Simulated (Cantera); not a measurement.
An adiabatic, constant-volume homogeneous reactor starts with C2H4 : O2 : N2 = 1 : 4.76 : 27.6 (molar parts), equivalence ratio 0.63, at 1500 K and 1.30 bar.

Model: GRI-Mech 3.0 (53 species, 325 reactions), integrated in Cantera. GRI-Mech 3.0 was tuned for natural gas; its chemistry of ethylene as a main component is partial and can be far from experiment.

Task: Predict: time of steepest temperature rise; temperature at 3.00 s; equilibrium temperature; x(O2) at 3.00 s; x(OH) at 3.00 s; x(CO2) at 3.00 s.

Result: time of steepest temperature rise: 38.0 µs
temperature at 3.00 s: 2601 K
equilibrium temperature: 2601 K
x(O2) at 3.00 s: 0.0476 (gas-phase equilibrium 0.0476)
x(OH) at 3.00 s: 0.00805 (gas-phase equilibrium 0.00805)
x(CO2) at 3.00 s: 0.0500 (gas-phase equilibrium 0.0500)
